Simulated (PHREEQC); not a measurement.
Part of a PHREEQC output (ion-association model, wateq4f.dat) (species under 1e-09 mol/kgw left out):

```
Initial solution 1.

-----------------------------Solution composition------------------------------

	Elements           Molality       Moles

	As(5)             1.300e-02   1.300e-02
	K                 1.400e-01   1.400e-01
	Na                2.770e-02   2.770e-02
	P                 1.700e-03   1.700e-03

----------------------------Description of solution----------------------------

                                       pH  =  12.941      Charge balance
                                       pe  =   4.000
                        Activity of water  =   0.995
                 Ionic strength (mol/kgw)  =   2.113e-01
                       Mass of water (kg)  =   1.000e+00
                 Total alkalinity (eq/kg)  =   1.530e-01
                       Temperature (°C)  =  25.00
                  Electrical balance (eq)  =  -3.669e-15
 Percent error, 100*(Cat-|An|)/(Cat+|An|)  =  -0.00
                               Iterations  =  12
                                  Total H  = 1.111365e+02
                                  Total O  = 5.568886e+01

----------------------------Distribution of species----------------------------

                                               Log       Log       Log    mole V
   Species          Molality    Activity  Molality  Activity     Gamma  cm³/mol

   OH-             1.238e-01   8.700e-02    -0.907    -1.061    -0.153     (0)
   H2O             5.551e+01   9.948e-01     1.744    -0.002     0.000     18.07
As(5)         1.300e-02
   AsO4-3          1.285e-02   9.002e-04    -1.891    -3.046    -1.155     (0)
   HAsO4-2         1.500e-04   4.603e-05    -3.824    -4.337    -0.513     (0)
K             1.400e-01
   K+              1.400e-01   9.906e-02    -0.854    -1.004    -0.150     (0)
   KHPO4-          6.650e-06   4.939e-06    -5.177    -5.306    -0.129     (0)
Na            2.770e-02
   Na+             2.770e-02   2.052e-02    -1.558    -1.688    -0.130     (0)
   NaHPO4-         1.377e-06   1.023e-06    -5.861    -5.990    -0.129     (0)
P             1.700e-03
   PO4-3           1.604e-03   1.007e-04    -2.795    -3.997    -1.202     (0)
   HPO4-2          8.752e-05   2.557e-05    -4.058    -4.592    -0.534     (0)
   KHPO4-          6.650e-06   4.939e-06    -5.177    -5.306    -0.129     (0)
   NaHPO4-         1.377e-06   1.023e-06    -5.861    -5.990    -0.129     (0)

------------------------------Saturation indices-------------------------------

  Phase               SI** log IAP   log K(298 K,   1 atm)

  As2O5(cr)       -49.74    -41.51    8.23  As2O5
  H2(g)           -33.88    -37.03   -3.15  H2
  H2O(g)           -1.51     -0.00    1.51  H2O
  O2(g)           -15.43    -18.32   -2.89  O2

**For a gas, SI = log10(fugacity). Fugacity = pressure * phi / 1 atm.
  For ideal gases, phi = 1.
```

### Question
What share of the P does its main species hold, and what mean charge does dissolved P carry?

### Answer
PO4-3 holds 94 % of the P; over all its species the charge per P is -2.94.

Precipitation was switched off in this run. H3PO4, which wateq4f.dat lacks, is added to it with the constant of phreeqc.dat. Rows of some solids may be left out of the saturation table. The pe isn't typed and stays at its default of 4, so the indices of metals, sulfur and redox gases mean little.
